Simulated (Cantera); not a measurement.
Standard-state values (1 bar) from the NASA 1993 polynomials, evaluated with Cantera. Values are per mole of reaction as written; species without (g) are pure solids or liquids, kept so even where they would boil at 1 bar.

### Question
Between 300 and 2050 K, where is each reaction favourable under standard conditions?
- H(g) + Li2O → OH(g) + 2 Li(g)
- 4 LiOH → O2(g) + 2 Li2O + 2 H2(g)
- H2O(g) + Li2O → 2 OH(g) + 2 Li

### Answer
- H(g) + Li2O → OH(g) + 2 Li(g): ΔG° is 646 kJ at 300 K and 163 kJ at 2050 K; it stays positive (K < 1). ΔH° is 619 kJ and ΔS° 222 J/K at 2050 K.
- 4 LiOH → O2(g) + 2 Li2O + 2 H2(g): ΔG° is 631 kJ at 300 K and 208 kJ at 2050 K; it stays positive (K < 1). ΔH° is 683 kJ and ΔS° 232 J/K at 2050 K.
- H2O(g) + Li2O → 2 OH(g) + 2 Li: ΔG° is 860 kJ at 300 K and 485 kJ at 2050 K; it stays positive (K < 1). ΔH° is 852 kJ and ΔS° 179 J/K at 2050 K.
